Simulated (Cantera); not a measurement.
Input: 1 mol SiC, 0.11 mol H2O, a varied amount of N2, held at 13300 Pa.

Method: chemical equilibrium by Gibbs-energy minimisation in Cantera with the NASA 1993 tables (ideal gas, pure condensed phases). Candidate condensed phases: C, C6H6, C7H8, C8H18, H2O, Si, SiC, SiO2, Si2N2O, Si3N4; 151 gas species. N2 is the only nitrogen source here; it is nearly inert below about 1500 K, so the nitride shown seldom forms there in practice. Mutual solubility and eutectic melting of coexisting phases are not modelled. Rates play no part.

Question: What condenses at these points (T in °C, n(N2) in mol): (1500, 19); (1900, 66); (2000, 56); (1300, 19); (1300, 30); (1500, 110); (2000, 41); (700, 19)?

Answer: 
```json
[
 {"T (°C)": "1500", "n(N2) in mol": "19", "condensed phases": "SiC + Si2N2O", "Si condensed (%)": "98.9"},
 {"T (°C)": "1900", "n(N2) in mol": "66", "condensed phases": "SiC", "Si condensed (%)": "89.5"},
 {"T (°C)": "2000", "n(N2) in mol": "56", "condensed phases": "SiC", "Si condensed (%)": "85.5"},
 {"T (°C)": "1300", "n(N2) in mol": "19", "condensed phases": "C + SiC + Si2N2O", "Si condensed (%)": "100.0"},
 {"T (°C)": "1300", "n(N2) in mol": "30", "condensed phases": "C + SiC + Si2N2O", "Si condensed (%)": "100.0"},
 {"T (°C)": "1500", "n(N2) in mol": "110", "condensed phases": "SiC + Si3N4", "Si condensed (%)": "98.4"},
 {"T (°C)": "2000", "n(N2) in mol": "41", "condensed phases": "SiC", "Si condensed (%)": "87.0"},
 {"T (°C)": "700", "n(N2) in mol": "19", "condensed phases": "C + Si2N2O + Si3N4", "Si condensed (%)": "100.0"}
]
```
